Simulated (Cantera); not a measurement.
Feed: 1 mol acetone, 1.2 mol H2, held at 10.0 Torr.

These are equilibrium values from Cantera (NASA tables, ideal gas, pure condensed phases), not measurements of a reactor. Candidate condensed phases: C, C6H6, C7H8, C8H18, H2O; 110 gas species. The feed counts by its element totals alone. The numbers say what is thermodynamically allowed, not how fast it happens. All values below are at 1800 °C.

Base state: H2 0.788, CO 0.190, H 0.0202, C2H2 (acetylene) 0.000966 (mole fractions); condensed: C(graphite).

**Question.** What changes in the equilibrium state with this change: acetone replaced by C6H6?

**Answer.** 
```json
[
 {"species": "H2", "before": "0.788", "after": "0.976"},
 {"species": "H", "before": "0.0202", "after": "0.0225"},
 {"species": "C2H2 (acetylene)", "before": "0.000966", "after": "0.00120"},
 {"species": "CO", "before": "0.190", "after": "0"},
 {"species": "C(graphite), mol", "before": "1.99", "after": "5.99"}
]
```

**Question.** What changes in the equilibrium state with this change: acetone replaced by CO?

**Answer.** 
| species | before | after |
|---|---|---|
| H2 | 0.788 | 0.533 |
| CO | 0.190 | 0.451 |
| H | 0.0202 | 0.0166 |
| C2H2 (acetylene) | 0.000966 | 2.58e-6 |
| C(graphite), mol | 1.99 | 0 |
